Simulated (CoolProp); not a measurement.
The fluid at 293.15 K and 0.135 MPa is compressed adiabatically to 0.571 MPa with isentropic efficiency 0.75. The same conditions are run with several fluids, on thermodynamics alone (safety and materials aside).

Computed with CoolProp (reference Helmholtz-energy equation of state of each fluid (R1234yf: Lemmon 2022; 1-butene: Lemmon 2005; ethane: Bücker 2006; propylene: Lemmon 2013; R143a: Lemmon and Jacobsen 2000)).

### Question
Rank R1234yf, 1-butene, ethane, propylene, R143a by work (kJ/kg), highest first.

### Answer
ethane (172), propylene (118), 1-butene (83.9), R143a (58.0), R1234yf (41.3)

| fluid | final temperature (K) | final density (kg/m³) |
|---|---|---|
| R1234yf | 342.7 | 24.9 |
| 1-butene | 351.7 | 12.1 |
| ethane | 385.0 | 5.47 |
| propylene | 368.5 | 8.19 |
| R143a | 356.3 | 17.1 |
